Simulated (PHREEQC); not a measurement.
Part of a PHREEQC output (ion-association model, phreeqc.dat) (species under 1e-09 mol/kgw left out):

```
Initial solution 1.

-----------------------------Solution composition------------------------------

	Elements           Molality       Moles

	Cl                1.518e-02   1.518e-02
	Cu(2)             9.000e-05   9.000e-05

----------------------------Description of solution----------------------------

                                       pH  =   1.870      Charge balance
                                       pe  =   4.000
    Specific Conductance (µS/cm,  25°C)  = 5887
                        Density (g/cm³)  =   0.99733
                               Volume (L)  =   1.00324
                        Activity of water  =   0.999
                 Ionic strength (mol/kgw)  =   1.527e-02
                       Mass of water (kg)  =   1.000e+00
                 Total alkalinity (eq/kg)  =  -1.500e-02
                       Temperature (°C)  =  25.00
                  Electrical balance (eq)  =   8.895e-13
 Percent error, 100*(Cat-|An|)/(Cat+|An|)  =   0.00
                               Iterations  =  10
                                  Total H  = 1.110274e+02
                                  Total O  = 5.550622e+01

----------------------------Distribution of species----------------------------

                                               Log       Log       Log    mole V
   Species          Molality    Activity  Molality  Activity     Gamma  cm³/mol

   H+              1.500e-02   1.349e-02    -1.824    -1.870    -0.046      0.00
   H2O             5.551e+01   9.995e-01     1.744    -0.000     0.000     18.07
Cl            1.518e-02
   Cl-             1.518e-02   1.338e-02    -1.819    -1.873    -0.055     18.16
   CuCl+           2.245e-06   1.982e-06    -5.649    -5.703    -0.054      0.72
   CuCl2           1.419e-08   1.424e-08    -7.848    -7.846     0.002     31.02
Cu(2)         9.000e-05
   Cu+2            8.774e-05   5.502e-05    -4.057    -4.260    -0.203    -26.34
   CuCl+           2.245e-06   1.982e-06    -5.649    -5.703    -0.054      0.72
   CuCl2           1.419e-08   1.424e-08    -7.848    -7.846     0.002     31.02

------------------------------Saturation indices-------------------------------

  Phase               SI** log IAP   log K(298 K,   1 atm)

  H2(g)           -11.79    -14.89   -3.10  H2
  H2O(g)           -1.50     -0.00    1.50  H2O
  O2(g)           -59.71    -62.60   -2.89  O2

**For a gas, SI = log10(fugacity). Fugacity = pressure * phi / 1 atm.
  For ideal gases, phi = 1.
```

Q: What share of the Cu does its main species hold, and what mean charge does dissolved Cu carry?

A: Cu+2 holds 97 % of the Cu; over all its species the charge per Cu is 1.97.

Precipitation was switched off in this run. Rows of some solids may be left out of the saturation table. The pe isn't typed and stays at its default of 4, so the indices of metals, sulfur and redox gases mean little.
